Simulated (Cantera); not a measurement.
Input (Python, Cantera) and output of one run.

```python
import numpy as np
import cantera as ct

gas_names = """
    C CN CO CO2 C2 CCN CNC C2N2 C2O C3 C3O2 C4 C4N2 C5 N NCO NO NO2 NO3 N2 N2O O O2 O3 Si SiC SiC2 SiN
    SiO SiO2 Si2 Si2C Si2N Si3
""".split()
cond_names = """
    C(gr) Si(cr) Si(L) SiC(b) SiO2(Lqz) SiO2(hqz) SiO2(L) Si2N2O(s) Si3N4(a)
""".split()


# ... load() reads the species with a 1 bar reference pressure and builds the phases ...
atoms = {
    'SiC': {'Si': 1, 'C': 1},
    'CO2': {'C': 1, 'O': 2},
    'N2': {'N': 2},
}
top_T = {'C(gr)': 4500, 'SiC(b)': 3050, 'Si2N2O(s)': 2100, 'Si3N4(a)': 2400}  # K; cautious upper limits of use, not melting points


# ... equilibrate(T, P, feed) seeds the gas with the atoms and calls Mixture.equilibrate('TP', solver="vcs", rtol=1e-11, max_steps=5000) ...
results = []
T = 1623.15  # K
P = 1500  # Pa
for m in [0.39, 0.55, 0.76, 1.1, 1.5, 2.1, 2.9, 4]:
    feed = {'SiC': 1, 'CO2': m, 'N2': 1.2}  # mol
    mix = equilibrate(T, P, feed)
    results.append((T, P, feed, dict(zip(mix.species_names, mix.species_moles))))

top = {s: max(r[3][s] / sum(r[3][g] for g in gas_names) for r in results) for s in gas_names}
cols = sorted((s for s in top if top[s] > 0.001), key=lambda s: -top[s])[:8]
seen = [c for c in cond_names if any(r[3].get(c, 0) > 1e-12 for r in results)]
print("log10 of partial pressures in bar; condensed amounts in mol")
print(f"{'n(CO2)':>10s}" + "".join(f"{s[:9]:>10s}" for s in cols + seen))
for T, P, feed, n in results:
    ng = sum(n[g] for g in gas_names)
    print(f"{feed['CO2']:10.4g}" + "".join(f"{np.log10(max(n[s] / ng * P / 1e5, 1e-99)):10.3f}" for s in cols)
          + "".join(f"{n.get(c, 0):10.4g}" for c in seen))
```

Output:

```
log10 of partial pressures in bar; condensed amounts in mol
    n(CO2)        CO        N2       CO2       SiO    SiC(b) SiO2(hqz) Si2N2O(s)
      0.39    -2.249    -2.030    -7.941    -4.412    0.7415         0     0.127
      0.55    -2.151    -2.103    -7.753    -4.331    0.6354         0    0.1793
      0.76    -2.069    -2.192    -7.588    -4.244    0.4962         0    0.2477
       1.1    -1.991    -2.327    -7.412    -4.128    0.2711         0    0.3578
       1.5    -1.936    -2.479    -7.270    -4.008  0.007045         0    0.4859
       2.1    -1.947    -2.470    -6.271    -3.508         0    0.3715    0.2716
       2.9    -1.949    -2.461    -6.241    -3.539         0    0.8998         0
         4    -2.014    -2.537    -2.616    -7.230         0         1         0
```

These are equilibrium values from Cantera (NASA tables, ideal gas, pure condensed phases), not measurements of a reactor. Mutual solubility and eutectic melting of coexisting phases are not modelled. The tables hold silica as quartz up to 1696 K and as liquid above; real silica turns to tridymite and cristobalite and melts near 1996 K.
